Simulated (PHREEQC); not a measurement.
# Metal-bearing waste water: an equilibrium model

Solution (20 °C): 22 mmol/kgw NiSO4, 0.25 mmol/kgw CuCl2, 160 mmol/kgw H2SO4 and 130 mmol/kgw NaCl. Closed to the air; pH follows from the charge balance.

The numbers come from PHREEQC with the ion-association model, wateq4f.dat.

Problem. Give the saturation index SI = log(IAP/K) of Morenosite (NiSO4:7H2O), Chalcanthite (CuSO4:5H2O), Mirabilite (Na2SO4:10H2O), Halite (NaCl), before anything precipitates. Which could form?

Solution. Morenosite -2.12; Chalcanthite -3.81; Mirabilite -2.90; Halite -3.69. All of them are undersaturated. (pH 0.85.)
